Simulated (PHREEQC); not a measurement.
PHREEQC input (ion-association model, wateq4f.dat):

```
SOLUTION 1
  temp 87
  units mg/L
  pH 3.8
  pe 11.2
  Na 166
  K 2.88
  Ca 58.8
  Mg 195
  Cl 175
  S(6) 1070 as SO4
  Fe(3) 5.36
END
```

Output (species under 1e-10 mol/kgw left out):

```
Initial solution 1.

-----------------------------Solution composition------------------------------

	Elements           Molality       Moles

	Ca                1.470e-03   1.470e-03
	Cl                4.944e-03   4.944e-03
	Fe(3)             9.614e-05   9.614e-05
	K                 7.378e-05   7.378e-05
	Mg                8.034e-03   8.034e-03
	Na                7.233e-03   7.233e-03
	S(6)              1.116e-02   1.116e-02

----------------------------Description of solution----------------------------

                                       pH  =   3.800
                                       pe  =  11.200
                        Activity of water  =   1.000
                 Ionic strength (mol/kgw)  =   2.685e-02
                       Mass of water (kg)  =   1.000e+00
                 Total alkalinity (eq/kg)  =  -4.610e-04
                       Temperature (°C)  =  87.00
                  Electrical balance (eq)  =  -3.875e-04
 Percent error, 100*(Cat-|An|)/(Cat+|An|)  =  -1.17
                               Iterations  =   7
                                  Total H  = 1.110131e+02
                                  Total O  = 5.555103e+01

----------------------------Distribution of species----------------------------

                                               Log       Log       Log    mole V
   Species          Molality    Activity  Molality  Activity     Gamma  cm³/mol

   H+              1.834e-04   1.585e-04    -3.737    -3.800    -0.063      0.00
   OH-             2.491e-09   2.074e-09    -8.604    -8.683    -0.080     (0)
   H2O             5.551e+01   9.995e-01     1.744    -0.000     0.000     18.63
Ca            1.470e-03
   Ca+2            9.991e-04   5.083e-04    -3.000    -3.294    -0.293     (0)
   CaSO4           4.688e-04   4.718e-04    -3.329    -3.326     0.003     (0)
   CaHSO4+         1.625e-06   1.360e-06    -5.789    -5.866    -0.077     (0)
Cl            4.944e-03
   Cl-             4.944e-03   4.119e-03    -2.306    -2.385    -0.079     (0)
   FeCl+2          7.389e-09   3.721e-09    -8.131    -8.429    -0.298     (0)
Fe(3)         9.614e-05
   Fe(OH)2+        8.507e-05   7.187e-05    -4.070    -4.143    -0.073     (0)
   FeOH+2          9.755e-06   4.913e-06    -5.011    -5.309    -0.298     (0)
   FeSO4+          6.862e-07   5.781e-07    -6.164    -6.238    -0.074     (0)
   Fe(OH)3         5.436e-07   5.470e-07    -6.265    -6.262     0.003     (0)
   Fe(SO4)2-       5.315e-08   4.450e-08    -7.274    -7.352    -0.077     (0)
   Fe+3            2.188e-08   5.878e-09    -7.660    -8.231    -0.571     (0)
   FeCl+2          7.389e-09   3.721e-09    -8.131    -8.429    -0.298     (0)
   Fe2(OH)2+4      1.334e-09   7.790e-11    -8.875   -10.108    -1.234     (0)
   FeHSO4+2        8.038e-10   3.951e-10    -9.095    -9.403    -0.308     (0)
K             7.378e-05
   K+              7.034e-05   5.861e-05    -4.153    -4.232    -0.079     (0)
   KSO4-           3.437e-06   2.904e-06    -5.464    -5.537    -0.073     (0)
Mg            8.034e-03
   MgSO4           4.544e-03   4.572e-03    -2.343    -2.340     0.003     (0)
   Mg+2            3.490e-03   1.806e-03    -2.457    -2.743    -0.286     (0)
   MgOH+           5.003e-09   4.259e-09    -8.301    -8.371    -0.070     (0)
Na            7.233e-03
   Na+             7.092e-03   5.955e-03    -2.149    -2.225    -0.076     (0)
   NaSO4-          1.409e-04   1.190e-04    -3.851    -3.924    -0.073     (0)
O(0)          1.684e-09
   O2              8.418e-10   8.470e-10    -9.075    -9.072     0.003     (0)
S(6)          1.116e-02
   SO4-2           5.732e-03   2.880e-03    -2.242    -2.541    -0.299     (0)
   MgSO4           4.544e-03   4.572e-03    -2.343    -2.340     0.003     (0)
   CaSO4           4.688e-04   4.718e-04    -3.329    -3.326     0.003     (0)
   HSO4-           2.652e-04   2.226e-04    -3.576    -3.653    -0.076     (0)
   NaSO4-          1.409e-04   1.190e-04    -3.851    -3.924    -0.073     (0)
   KSO4-           3.437e-06   2.904e-06    -5.464    -5.537    -0.073     (0)
   CaHSO4+         1.625e-06   1.360e-06    -5.789    -5.866    -0.077     (0)
   FeSO4+          6.862e-07   5.781e-07    -6.164    -6.238    -0.074     (0)
   Fe(SO4)2-       5.315e-08   4.450e-08    -7.274    -7.352    -0.077     (0)
   FeHSO4+2        8.038e-10   3.951e-10    -9.095    -9.403    -0.308     (0)

------------------------------Saturation indices-------------------------------

  Phase               SI** log IAP   log K(360 K,   1 atm)

  Brucite          -8.56      4.86   13.42  Mg(OH)2
  Epsomite         -3.50     -5.29   -1.78  MgSO4:7H2O
  Fe(OH)2.7Cl.3     4.35      1.31   -3.04  Fe(OH)2.7Cl0.3
  Fe(OH)3(a)       -1.72      3.17    4.89  Fe(OH)3
  Goethite          6.00      3.17   -2.83  FeOOH
  Gypsum           -1.06     -5.83   -4.78  CaSO4:2H2O
  H2(g)           -30.00    -33.37   -3.37  H2
  H2O(g)           -0.18     -0.00    0.18  H2O
  Halite           -6.31     -4.61    1.70  NaCl
  Hematite         14.24      6.34   -7.90  Fe2O3
  Jarosite(ss)     -1.23    -11.06   -9.83  (K0.77Na0.03H0.2)Fe3(SO4)2(OH)6
  Jarosite-K        1.95    -11.21  -13.16  KFe3(SO4)2(OH)6
  Jarosite-Na       0.65     -9.20   -9.85  NaFe3(SO4)2(OH)6
  JarositeH         1.57    -10.78  -12.35  (H3O)Fe3(SO4)2(OH)6
  Maghemite        -0.05      6.34    6.39  Fe2O3
  Mirabilite       -8.27     -6.99    1.28  Na2SO4:10H2O
  O2(g)            -5.96     -9.07   -3.11  O2
  Portlandite     -14.58      4.31   18.89  Ca(OH)2
  Thenardite       -6.74     -6.99   -0.25  Na2SO4

**For a gas, SI = log10(fugacity). Fugacity = pressure * phi / 1 atm.
  For ideal gases, phi = 1.
```

No solid was allowed to form. Saturation is exceeded, for instance for Jarosite-K, Jarosite-Na; the values hold only as long as no solid forms. Away from 25 °C the constants follow the database's enthalpies or fits; those with neither stay at their 25 °C values. Rows of some solids may be left out of the saturation table. Solids whose constants lack an enthalpy keep their 25 °C log K in the table.
